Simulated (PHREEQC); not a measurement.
HF is added in steps, without added water, to 1 kg of water holding 5.5 mmol/kgw CsOH and 0.68 mmol/kgw H4SiO4, at 62 °C. O2 is buffered at 0.21 atm. CO2 is held at log p = -1 (atm). No solid was allowed to form.

Base run: PHREEQC, ion-association model, wateq4f.dat. Each further column changes one thing. The table gives SiF6-2 (mol/kgw).

```json
[
 {"HF added (mol)": "0", "base": "0", "metal-ligand complexes left out": "0", "Davies equation for every ion": "0", "all activity coefficients set to 1": "0", "Debye-Hückel limiting law": "0"},
 {"HF added (mol)": "0.0015", "base": "0", "metal-ligand complexes left out": "0", "Davies equation for every ion": "0", "all activity coefficients set to 1": "0", "Debye-Hückel limiting law": "0"},
 {"HF added (mol)": "0.00225", "base": "0", "metal-ligand complexes left out": "0", "Davies equation for every ion": "0", "all activity coefficients set to 1": "0", "Debye-Hückel limiting law": "0"},
 {"HF added (mol)": "0.00375", "base": "0", "metal-ligand complexes left out": "0", "Davies equation for every ion": "0", "all activity coefficients set to 1": "0", "Debye-Hückel limiting law": "0"},
 {"HF added (mol)": "0.0045", "base": "1.96e-13", "metal-ligand complexes left out": "1.96e-13", "Davies equation for every ion": "2.01e-13", "all activity coefficients set to 1": "1.69e-13", "Debye-Hückel limiting law": "2.04e-13"},
 {"HF added (mol)": "0.006", "base": "1.07e-6", "metal-ligand complexes left out": "1.07e-6", "Davies equation for every ion": "1.08e-6", "all activity coefficients set to 1": "9.39e-7", "Debye-Hückel limiting law": "1.08e-6"},
 {"HF added (mol)": "0.00675", "base": "2.49e-5", "metal-ligand complexes left out": "2.49e-5", "Davies equation for every ion": "2.50e-5", "all activity coefficients set to 1": "2.26e-5", "Debye-Hückel limiting law": "2.52e-5"},
 {"HF added (mol)": "0.00825", "base": "0.000173", "metal-ligand complexes left out": "0.000173", "Davies equation for every ion": "0.000173", "all activity coefficients set to 1": "0.000165", "Debye-Hückel limiting law": "0.000174"},
 {"HF added (mol)": "0.009", "base": "0.000264", "metal-ligand complexes left out": "0.000264", "Davies equation for every ion": "0.000264", "all activity coefficients set to 1": "0.000253", "Debye-Hückel limiting law": "0.000265"},
 {"HF added (mol)": "0.0105", "base": "0.000434", "metal-ligand complexes left out": "0.000434", "Davies equation for every ion": "0.000435", "all activity coefficients set to 1": "0.000422", "Debye-Hückel limiting law": "0.000435"},
 {"HF added (mol)": "0.01125", "base": "0.000504", "metal-ligand complexes left out": "0.000504", "Davies equation for every ion": "0.000505", "all activity coefficients set to 1": "0.000492", "Debye-Hückel limiting law": "0.000505"},
 {"HF added (mol)": "0.01275", "base": "0.000601", "metal-ligand complexes left out": "0.000601", "Davies equation for every ion": "0.000602", "all activity coefficients set to 1": "0.000593", "Debye-Hückel limiting law": "0.000602"},
 {"HF added (mol)": "0.0135", "base": "0.000629", "metal-ligand complexes left out": "0.000629", "Davies equation for every ion": "0.000630", "all activity coefficients set to 1": "0.000623", "Debye-Hückel limiting law": "0.000630"},
 {"HF added (mol)": "0.015", "base": "0.000658", "metal-ligand complexes left out": "0.000658", "Davies equation for every ion": "0.000659", "all activity coefficients set to 1": "0.000655", "Debye-Hückel limiting law": "0.000659"}
]
```

In at least one series the solution becomes supersaturated in solids that the run did not let form, among them Quartz. At this temperature some constants are extrapolated from 25 °C, and those without enthalpy data are left unchanged. SiF6-2 is the database's only silicon fluoride.
